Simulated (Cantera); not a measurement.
Input: 1 mol C₂H₄, 0.24 mol O₂, 0.48 mol N₂, equilibrated at 1400 Pa.

Cantera equilibrium calculation (NASA polynomials, part measured and part estimated; ideal gas, pure solids and liquids). Candidate condensed phases: C, C₆H₆, C₇H₈, C₈H₁₈, H₂O; 136 gas species. Equilibrium is a limit: real reactors are often held back by kinetics, nucleation or transport.

x: gas mole fraction; n: condensed amount in mol.

```json
[
 {"T (K)": "925", "x H₂": "0.674", "x N₂": "0.163", "x CO": "0.159", "x H₂O": "0.00222", "x CH₄": "…", "n C(graphite)": "1.53"},
 {"T (K)": "1025", "x H₂": "0.675", "x N₂": "0.162", "x CO": "0.162", "x H₂O": "0.000405", "x CH₄": "…", "n C(graphite)": "1.52"},
 {"T (K)": "1125", "x H₂": "0.675", "x N₂": "0.162", "x CO": "0.162", "x H₂O": "9.85e-5", "x CH₄": "…", "n C(graphite)": "1.52"},
 {"T (K)": "1225", "x H₂": "0.676", "x N₂": "0.162", "x CO": "0.162", "x H₂O": "3.01e-5", "x CH₄": "…", "n C(graphite)": "1.52"},
 {"T (K)": "1325", "x H₂": "0.676", "x N₂": "0.162", "x CO": "0.162", "x H₂O": "1.10e-5", "x CH₄": "…", "n C(graphite)": "1.52"},
 {"T (K)": "1425", "x H₂": "0.675", "x N₂": "0.162", "x CO": "0.162", "x H₂O": "4.66e-6", "x CH₄": "…", "n C(graphite)": "1.52"},
 {"T (K)": "1525", "x H₂": "0.675", "x N₂": "0.162", "x CO": "0.162", "x H₂O": "2.20e-6", "x CH₄": "…", "n C(graphite)": "1.52"},
 {"T (K)": "1625", "x H₂": "0.675", "x N₂": "0.162", "x CO": "0.162", "x H₂O": "1.15e-6", "x CH₄": "…", "n C(graphite)": "1.52"},
 {"T (K)": "1725", "x H₂": "0.674", "x N₂": "0.161", "x CO": "0.162", "x H₂O": "6.43e-7", "x CH₄": "…", "n C(graphite)": "1.52"}
]
```

Complete the blanks.


- 925, x CH₄: 0.00144
- 1025, x CH₄: 0.000469
- 1125, x CH₄: 0.000184
- 1225, x CH₄: 8.39e-5
- 1325, x CH₄: 4.29e-5
- 1425, x CH₄: 2.41e-5
- 1525, x CH₄: 1.46e-5
- 1625, x CH₄: 9.38e-6
- 1725, x CH₄: 6.35e-6
